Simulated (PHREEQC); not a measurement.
Part of a PHREEQC output (ion-association model, wateq4f.dat) (species under 1e-09 mol/kgw left out):

```
Initial solution 1.

-----------------------------Solution composition------------------------------

	Elements           Molality       Moles

	As(5)             2.640e-02   2.640e-02
	Cl                1.820e-02   1.820e-02
	Na                1.100e-02   1.100e-02

----------------------------Description of solution----------------------------

                                       pH  =   1.873      Charge balance
                                       pe  =   4.000
                        Activity of water  =   0.999
                 Ionic strength (mol/kgw)  =   2.625e-02
                       Mass of water (kg)  =   1.000e+00
                 Total alkalinity (eq/kg)  =  -3.360e-02
                       Temperature (°C)  =  25.00
                  Electrical balance (eq)  =  -2.457e-16
 Percent error, 100*(Cat-|An|)/(Cat+|An|)  =  -0.00
                               Iterations  =  10
                                  Total H  = 1.110988e+02
                                  Total O  = 5.561182e+01

----------------------------Distribution of species----------------------------

                                               Log       Log       Log    mole V
   Species          Molality    Activity  Molality  Activity     Gamma  cm³/mol

   H+              1.525e-02   1.341e-02    -1.817    -1.873    -0.056      0.00
   H2O             5.551e+01   9.988e-01     1.744    -0.001     0.000     18.07
As(5)         2.640e-02
   H3AsO4          1.835e-02   1.846e-02    -1.736    -1.734     0.003     (0)
   H2AsO4-         8.052e-03   6.899e-03    -2.094    -2.161    -0.067     (0)
   HAsO4-2         6.603e-08   3.559e-08    -7.180    -7.449    -0.268     (0)
Cl            1.820e-02
   Cl-             1.820e-02   1.552e-02    -1.740    -1.809    -0.069     (0)
Na            1.100e-02
   Na+             1.100e-02   9.446e-03    -1.959    -2.025    -0.066     (0)

------------------------------Saturation indices-------------------------------

  Phase               SI** log IAP   log K(298 K,   1 atm)

  As2O5(cr)       -11.69     -3.47    8.23  As2O5
  H2(g)           -11.75    -14.90   -3.15  H2
  H2O(g)           -1.51     -0.00    1.51  H2O
  Halite           -5.42     -3.83    1.58  NaCl
  O2(g)           -59.70    -62.59   -2.89  O2

**For a gas, SI = log10(fugacity). Fugacity = pressure * phi / 1 atm.
  For ideal gases, phi = 1.
```

Question: What share of the As does its main species hold, and what mean charge does dissolved As carry?

Answer: H3AsO4 holds 70 % of the As; over all its species the charge per As is -0.30.

This is a speciation only: nothing precipitates in the calculation. Rows of some solids may be left out of the saturation table. The pe isn't typed and stays at its default of 4, so the indices of metals, sulfur and redox gases mean little.
